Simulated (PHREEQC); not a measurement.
Predominance of Cd at 25 °C: total Cd 6e-06 mol/kgw, in an inert sodium salt; pH is set by adding NaOH or an inert acid, and the ionic strength runs from 0.10 to 0.49 mol/kgw over the map. No CO2 enters from the air. The second axis is log10 of total C(4) in mol/kgw; Cd is present as Cd, under 0.21 atm of O2. Solids allowed: Cd(OH)2, Otavite. Others were left out.  Each point names the form that holds most of the Cd.

The numbers come from PHREEQC with the ion-association model, wateq4f.dat.

```
log total C(4) | pH from 2 to 12 in steps of 0.62
    -1 | A A A A A A A B B B B B B B B B C
 -1.33 | A A A A A A A B B B B B B B B B C
 -1.67 | A A A A A A A B B B B B B B B B C
    -2 | A A A A A A A A B B B B B B B B C
 -2.33 | A A A A A A A A B B B B B B B C C
 -2.67 | A A A A A A A A A B B B B B B C C
    -3 | A A A A A A A A A B B B B B B C C
 -3.33 | A A A A A A A A A A B B B B B C C
 -3.67 | A A A A A A A A A A B B B B C C C
    -4 | A A A A A A A A A A A B B B C C C
 -4.33 | A A A A A A A A A A A B B B C C C
 -4.67 | A A A A A A A A A A A A B C C C C
    -5 | A A A A A A A A A A A A A C C C C
```

Key: A = Cd+2, B = Otavite (solid), C = Cd(OH)2 (solid).

Phases and species missing from the database can't appear, and slow reactions may keep a real system off this map.
